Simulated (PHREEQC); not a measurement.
PHREEQC input (ion-association model, wateq4f.dat):

```
SOLUTION 1
  temp 20
  units mol/kgw
  pH 7 charge
  N(5) 0.3
  Pb 0.15
  Cl 0.06213
  Zn 0.031
  S(6) 6.1e-05
  Na 0.000122
END
```

Output:

```
Initial solution 1.

-----------------------------Solution composition------------------------------

	Elements           Molality       Moles

	Cl                6.213e-02   6.213e-02
	N(5)              3.000e-01   3.000e-01
	Na                1.220e-04   1.220e-04
	Pb                1.500e-01   1.500e-01
	S(6)              6.100e-05   6.100e-05
	Zn                3.100e-02   3.100e-02

----------------------------Description of solution----------------------------

                                       pH  =   3.917      Charge balance
                                       pe  =   4.000
                        Activity of water  =   0.992
                 Ionic strength (mol/kgw)  =   3.747e-01
                       Mass of water (kg)  =   1.000e+00
                 Total alkalinity (eq/kg)  =  -1.300e-04
                       Temperature (°C)  =  20.00
                  Electrical balance (eq)  =   3.495e-17
 Percent error, 100*(Cat-|An|)/(Cat+|An|)  =   0.00
                               Iterations  =  10
                                  Total H  = 1.110126e+02
                                  Total O  = 5.640649e+01

----------------------------Distribution of species----------------------------

                                               Log       Log       Log    mole V
   Species          Molality    Activity  Molality  Activity     Gamma  cm³/mol

   H+              1.560e-04   1.210e-04    -3.807    -3.917    -0.110      0.00
   OH-             8.464e-11   5.568e-11   -10.072   -10.254    -0.182     (0)
   H2O             5.551e+01   9.922e-01     1.744    -0.003     0.000     18.05
Cl            6.213e-02
   Cl-             3.723e-02   2.481e-02    -1.429    -1.605    -0.176     (0)
   PbCl+           2.283e-02   1.672e-02    -1.642    -1.777    -0.135     (0)
   PbCl2           6.634e-04   7.232e-04    -3.178    -3.141     0.037     (0)
   ZnCl+           6.590e-04   4.437e-04    -3.181    -3.353    -0.172     (0)
   PbCl3-          1.886e-05   1.381e-05    -4.725    -4.860    -0.135     (0)
   ZnCl2           1.036e-05   1.130e-05    -4.985    -4.947     0.037     (0)
   PbCl4-2         5.479e-07   1.578e-07    -6.261    -6.802    -0.541     (0)
   ZnCl3-          4.530e-07   3.050e-07    -6.344    -6.516    -0.172     (0)
   ZnOHCl          5.139e-08   5.602e-08    -7.289    -7.252     0.037     (0)
   ZnCl4-2         1.513e-08   3.644e-09    -7.820    -8.438    -0.618     (0)
H(0)          2.000e-19
   H2              1.000e-19   1.090e-19   -19.000   -18.963     0.037     (0)
N(5)          3.000e-01
   NO3-            2.403e-01   1.540e-01    -0.619    -0.813    -0.193     (0)
   PbNO3+          5.971e-02   4.374e-02    -1.224    -1.359    -0.135     (0)
Na            1.220e-04
   Na+             1.220e-04   8.764e-05    -3.914    -4.057    -0.144     (0)
   NaSO4-          2.291e-09   1.627e-09    -8.640    -8.788    -0.149     (0)
O(0)          0.000e+00
   O2              0.000e+00   0.000e+00   -56.140   -56.103     0.037     (0)
Pb            1.500e-01
   Pb+2            6.670e-02   1.920e-02    -1.176    -1.717    -0.541     (0)
   PbNO3+          5.971e-02   4.374e-02    -1.224    -1.359    -0.135     (0)
   PbCl+           2.283e-02   1.672e-02    -1.642    -1.777    -0.135     (0)
   PbCl2           6.634e-04   7.232e-04    -3.178    -3.141     0.037     (0)
   PbSO4           3.791e-05   4.132e-05    -4.421    -4.384     0.037     (0)
   Pb2OH+3         2.174e-05   1.320e-06    -4.663    -5.879    -1.217     (0)
   PbCl3-          1.886e-05   1.381e-05    -4.725    -4.860    -0.135     (0)
   PbOH+           4.192e-06   3.071e-06    -5.378    -5.513    -0.135     (0)
   PbCl4-2         5.479e-07   1.578e-07    -6.261    -6.802    -0.541     (0)
   Pb(SO4)2-2      2.882e-09   8.299e-10    -8.540    -9.081    -0.541     (0)
   Pb(OH)2         8.987e-12   9.796e-12   -11.046   -11.009     0.037     (0)
   Pb3(OH)4+2      6.838e-14   1.969e-14   -13.165   -13.706    -0.541     (0)
   Pb(OH)3-        1.259e-18   9.224e-19   -17.900   -18.035    -0.135     (0)
   Pb(OH)4-2       6.019e-26   1.733e-26   -25.220   -25.761    -0.541     (0)
S(6)          6.100e-05
   PbSO4           3.791e-05   4.132e-05    -4.421    -4.384     0.037     (0)
   SO4-2           1.645e-05   3.827e-06    -4.784    -5.417    -0.633     (0)
   ZnSO4           6.579e-06   7.172e-06    -5.182    -5.144     0.037     (0)
   HSO4-           5.884e-08   4.045e-08    -7.230    -7.393    -0.163     (0)
   Pb(SO4)2-2      2.882e-09   8.299e-10    -8.540    -9.081    -0.541     (0)
   NaSO4-          2.291e-09   1.627e-09    -8.640    -8.788    -0.149     (0)
   Zn(SO4)2-2      8.057e-10   2.320e-10    -9.094    -9.635    -0.541     (0)
Zn            3.100e-02
   Zn+2            3.032e-02   8.314e-03    -1.518    -2.080    -0.562     (0)
   ZnCl+           6.590e-04   4.437e-04    -3.181    -3.353    -0.172     (0)
   ZnCl2           1.036e-05   1.130e-05    -4.985    -4.947     0.037     (0)
   ZnSO4           6.579e-06   7.172e-06    -5.182    -5.144     0.037     (0)
   ZnCl3-          4.530e-07   3.050e-07    -6.344    -6.516    -0.172     (0)
   ZnOH+           6.939e-08   5.083e-08    -7.159    -7.294    -0.135     (0)
   ZnOHCl          5.139e-08   5.602e-08    -7.289    -7.252     0.037     (0)
   ZnCl4-2         1.513e-08   3.644e-09    -7.820    -8.438    -0.618     (0)
   Zn(SO4)2-2      8.057e-10   2.320e-10    -9.094    -9.635    -0.541     (0)
   Zn(OH)2         6.457e-12   7.039e-12   -11.190   -11.152     0.037     (0)
   Zn(OH)3-        2.492e-19   1.825e-19   -18.603   -18.739    -0.135     (0)
   Zn(OH)4-2       8.240e-28   2.373e-28   -27.084   -27.625    -0.541     (0)

------------------------------Saturation indices-------------------------------

  Phase               SI** log IAP   log K(293 K,   1 atm)

  Anglesite         0.68     -7.13   -7.82  PbSO4
  Bianchite        -5.75     -7.52   -1.76  ZnSO4:6H2O
  Cotunnite        -0.09     -4.93   -4.84  PbCl2
  Goslarite        -5.52     -7.52   -2.00  ZnSO4:7H2O
  H2(g)           -15.83    -18.96   -3.13  H2
  H2O(g)           -1.64     -0.00    1.64  H2O
  Halite           -7.23     -5.66    1.57  NaCl
  Larnakite        -0.82     -1.02   -0.20  PbO:PbSO4
  Litharge         -6.81      6.11   12.92  PbO
  Massicot         -7.01      6.11   13.12  PbO
  Minium          -40.80     34.17   74.97  Pb3O4
  Mirabilite      -12.21    -13.57   -1.35  Na2SO4:10H2O
  O2(g)           -53.25    -56.10   -2.85  O2
  Pb(OH)2          -2.21      6.11    8.32  Pb(OH)2
  Pb2O(OH)2       -13.97     12.23   26.20  PbO:Pb(OH)2
  Pb2O3           -32.98     28.06   61.04  Pb2O3
  Pb3O2SO4         -5.56      5.10   10.66  PbSO4:2PbO
  Pb4(OH)6SO4      -9.90     11.20   21.10  Pb4(OH)6SO4
  Pb4O3SO4        -11.33     11.21   22.54  PbSO4:3PbO
  PbMetal         -13.98     -9.72    4.26  Pb
  PbO:0.3H2O       -6.87      6.11   12.98  PbO:0.33H2O
  Plattnerite     -28.24     21.95   50.18  PbO2
  Thenardite      -13.36    -13.53   -0.17  Na2SO4
  Zincite(c)       -5.66      5.75   11.41  ZnO
  Zincosite       -10.75     -7.50    3.25  ZnSO4
  Zn(NO3)2:6H2O    -7.10     -3.73    3.37  Zn(NO3)2:6H2O
  Zn(OH)2-a        -6.70      5.75   12.45  Zn(OH)2
  Zn(OH)2-b        -6.00      5.75   11.75  Zn(OH)2
  Zn(OH)2-c        -6.45      5.75   12.20  Zn(OH)2
  Zn(OH)2-e        -5.75      5.75   11.50  Zn(OH)2
  Zn(OH)2-g        -5.96      5.75   11.71  Zn(OH)2
  Zn2(OH)2SO4      -9.25     -1.75    7.50  Zn2(OH)2SO4
  Zn2(OH)3Cl       -9.22      5.98   15.20  Zn2(OH)3Cl
  Zn3O(SO4)2      -29.04     -9.24   19.80  ZnO:2ZnSO4
  Zn4(OH)6SO4     -18.65      9.75   28.40  Zn4(OH)6SO4
  Zn5(OH)8Cl2     -20.80     17.70   38.50  Zn5(OH)8Cl2
  ZnCl2           -12.54     -5.29    7.25  ZnCl2
  ZnMetal         -36.30    -10.08   26.22  Zn
  ZnO(a)           -5.56      5.75   11.31  ZnO
  ZnSO4:H2O        -7.06     -7.50   -0.44  ZnSO4:H2O

**For a gas, SI = log10(fugacity). Fugacity = pressure * phi / 1 atm.
  For ideal gases, phi = 1.
```

Precipitation was switched off in this run. The solution is supersaturated, for example in Anglesite, so a real one may precipitate; this is no full list. Rows of some solids may be left out of the saturation table. The pe isn't typed and stays at its default of 4, so the indices of metals, sulfur and redox gases mean little.
